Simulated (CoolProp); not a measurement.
The fluid at 342.33 K and 0.988 MPa expands adiabatically to 0.0857 MPa with isentropic efficiency 0.85. The same conditions are run with several fluids, on thermodynamics alone (safety and materials aside).

Model: reference Helmholtz-energy equation of state of each fluid (R404A: Lemmon 2003; R152A: Outcalt 1996; R1234yf: Lemmon 2022; CH3F (R41): Lemmon 2006; propane: Lemmon 2009), in CoolProp. Blends and air are pseudo-pure fits.

Problem. Rank R404A, R152A, R1234yf, CH3F (R41), propane by work (kJ/kg), highest first.

Solution. CH3F (R41) (128), propane (110), R152A (70.1), R404A (50.4), R1234yf (43.2)

```tsv
fluid	final temperature (K)	final density (kg/m³)
R404A	274.4	3.74
R152A	256.7	2.74
R1234yf	283.0	4.25
CH3F (R41)	214.7	1.67
propane	265.9	1.74
```
